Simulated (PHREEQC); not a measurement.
Part of a PHREEQC output (ion-association model, wateq4f.dat) (species under 1e-09 mol/kgw left out):

```
Initial solution 1.

-----------------------------Solution composition------------------------------

	Elements           Molality       Moles

	Cl                2.300e-01   2.300e-01
	Mn(2)             5.600e-03   5.600e-03
	S(6)              5.600e-03   5.600e-03

----------------------------Description of solution----------------------------

                                       pH  =   0.756      Charge balance
                                       pe  =   4.000
                        Activity of water  =   0.992
                 Ionic strength (mol/kgw)  =   2.394e-01
                       Mass of water (kg)  =   1.000e+00
                 Total alkalinity (eq/kg)  =  -2.300e-01
                       Temperature (°C)  =  58.00
                  Electrical balance (eq)  =  -1.059e-16
 Percent error, 100*(Cat-|An|)/(Cat+|An|)  =  -0.00
                               Iterations  =   9
                                  Total H  = 1.112424e+02
                                  Total O  = 5.552862e+01

----------------------------Distribution of species----------------------------

                                               Log       Log       Log    mole V
   Species          Molality    Activity  Molality  Activity     Gamma  cm³/mol

   H+              2.248e-01   1.755e-01    -0.648    -0.756    -0.108      0.00
   H2O             5.551e+01   9.921e-01     1.744    -0.003     0.000     18.31
Cl            2.300e-01
   Cl-             2.288e-01   1.562e-01    -0.641    -0.806    -0.166     (0)
   MnCl+           1.133e-03   8.086e-04    -2.946    -3.092    -0.146     (0)
   MnCl2           5.219e-05   5.515e-05    -4.282    -4.258     0.024     (0)
   MnCl3-          3.324e-06   2.373e-06    -5.478    -5.625    -0.146     (0)
Mn(2)         5.600e-03
   Mn+2            4.376e-03   1.270e-03    -2.359    -2.896    -0.537     (0)
   MnCl+           1.133e-03   8.086e-04    -2.946    -3.092    -0.146     (0)
   MnCl2           5.219e-05   5.515e-05    -4.282    -4.258     0.024     (0)
   MnSO4           3.606e-05   3.811e-05    -4.443    -4.419     0.024     (0)
   MnCl3-          3.324e-06   2.373e-06    -5.478    -5.625    -0.146     (0)
S(6)          5.600e-03
   HSO4-           5.187e-03   3.645e-03    -2.285    -2.438    -0.153     (0)
   SO4-2           3.766e-04   9.570e-05    -3.424    -4.019    -0.595     (0)
   MnSO4           3.606e-05   3.811e-05    -4.443    -4.419     0.024     (0)

------------------------------Saturation indices-------------------------------

  Phase               SI** log IAP   log K(331 K,   1 atm)

  Birnessite      -35.48      8.12   43.60  MnO2
  H2(g)            -9.51    -12.79   -3.28  H2
  H2O(g)           -0.74     -0.00    0.74  H2O
  Hausmannite     -48.33      5.34   53.68  Mn3O4
  Manganite       -21.98      3.36   25.34  MnOOH
  MnCl2:4H2O       -8.50     -4.52    3.98  MnCl2:4H2O
  MnSO4            -8.45     -6.92    1.54  MnSO4
  Nsutite         -34.44      8.12   42.56  MnO2
  O2(g)           -54.16    -57.22   -3.06  O2
  Pyrochroite     -16.59     -1.39   15.20  Mn(OH)2
  Pyrolusite      -28.50      8.12   36.62  MnO2

**For a gas, SI = log10(fugacity). Fugacity = pressure * phi / 1 atm.
  For ideal gases, phi = 1.
```

Question: What share of the S does its main species hold, and what mean charge does dissolved S carry?

Answer: HSO4- holds 93 % of the S; over all its species the charge per S is -1.06.

Precipitation was switched off in this run. Away from 25 °C the constants follow the database's enthalpies or fits; those with neither stay at their 25 °C values. Rows of some solids may be left out of the saturation table. The pe isn't typed and stays at its default of 4, so the indices of metals, sulfur and redox gases mean little. Solids whose constants lack an enthalpy keep their 25 °C log K in the table.
